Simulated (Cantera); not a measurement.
# Equilibrium for silicon carbide growth: CH3SiH3 + C2H2 + H2

Input: 1 mol CH3SiH3, a varied amount of C2H2, 730 mol H2, equilibrated at 0.975 Torr.

These are equilibrium values from Cantera (NASA tables, ideal gas, pure condensed phases), not measurements of a reactor. Candidate condensed phases: C, C6H6, C7H8, C8H18, Si, SiC; 87 gas species. The feed counts by its element totals alone. Rates play no part.

Stable condensed phases:

```
T in °C \ n(C2H2) in mol
         0.0069  0.012  0.019  0.032  0.055  0.091   0.15   0.26   0.43   0.72
   1077       A      A      A      A      A      A      A      A      A      A
   1027       A      A      A      A      A      A      A      A      A      A
    977       A      A      A      A      A      A      A      A      A      A
    927       B      A      A      A      A      A      A      A      A      A
    877       B      A      A      A      A      A      A      A      A      A
    827       B      B      A      A      A      A      A      A      A      A
    777       B      B      B      A      A      A      A      A      A      A
    727       B      B      B      B      A      A      A      A      A      A
    677       B      B      B      B      B      A      A      A      A      A
```

A: C + SiC; B: SiC.
